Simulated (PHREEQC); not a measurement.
PHREEQC input (ion-association model, phreeqc.dat):

```
SOLUTION 1
  temp 25
  units mol/kgw
  pH 7 charge
  N(5) 0.0021
  Cl 0.0887
  Na 0.0477
  K 0.041
END
```

Output:

```
Initial solution 1.

-----------------------------Solution composition------------------------------

	Elements           Molality       Moles

	Cl                8.870e-02   8.870e-02
	K                 4.100e-02   4.100e-02
	N(5)              2.100e-03   2.100e-03
	Na                4.770e-02   4.770e-02

----------------------------Description of solution----------------------------

                                       pH  =   2.759      Charge balance
                                       pe  =   4.000
    Specific Conductance (µS/cm,  25°C)  = 10948
                        Density (g/cm³)  =   1.00099
                               Volume (L)  =   1.00498
                        Activity of water  =   0.997
                 Ionic strength (mol/kgw)  =   9.080e-02
                       Mass of water (kg)  =   1.000e+00
                 Total alkalinity (eq/kg)  =  -2.100e-03
                       Temperature (°C)  =  25.00
                  Electrical balance (eq)  =   7.841e-12
 Percent error, 100*(Cat-|An|)/(Cat+|An|)  =   0.00
                               Iterations  =   6
                                  Total H  = 1.110145e+02
                                  Total O  = 5.551252e+01

----------------------------Distribution of species----------------------------

                                               Log       Log       Log    mole V
   Species          Molality    Activity  Molality  Activity     Gamma  cm³/mol

   H+              2.100e-03   1.742e-03    -2.678    -2.759    -0.081      0.00
   OH-             7.535e-12   5.794e-12   -11.123   -11.237    -0.114     -3.76
   H2O             5.551e+01   9.969e-01     1.744    -0.001     0.000     18.07
Cl            8.870e-02
   Cl-             8.870e-02   6.861e-02    -1.052    -1.164    -0.112     18.33
H(0)          4.206e-17
   H2              2.103e-17   2.147e-17   -16.677   -16.668     0.009     28.61
K             4.100e-02
   K+              4.100e-02   3.162e-02    -1.387    -1.500    -0.113      9.23
N(5)          2.100e-03
   NO3-            2.100e-03   1.599e-03    -2.678    -2.796    -0.118     29.75
Na            4.770e-02
   Na+             4.770e-02   3.771e-02    -1.321    -1.424    -0.102     -1.11
   NaOH            2.140e-23   2.185e-23   -22.670   -22.661     0.009     (0)
O(0)          0.000e+00
   O2              0.000e+00   0.000e+00   -59.056   -59.046     0.009     30.40

------------------------------Saturation indices-------------------------------

  Phase               SI** log IAP   log K(298 K,   1 atm)

  H2(g)           -13.57    -16.67   -3.10  H2
  H2O(g)           -1.50     -0.00    1.50  H2O
  Halite           -4.16     -2.59    1.57  NaCl
  O2(g)           -56.15    -59.05   -2.89  O2
  Sylvite          -3.56     -2.66    0.90  KCl

**For a gas, SI = log10(fugacity). Fugacity = pressure * phi / 1 atm.
  For ideal gases, phi = 1.
```

Precipitation was switched off in this run. Rows of some solids may be left out of the saturation table. The pe isn't typed and stays at its default of 4, so the indices of metals, sulfur and redox gases mean little.
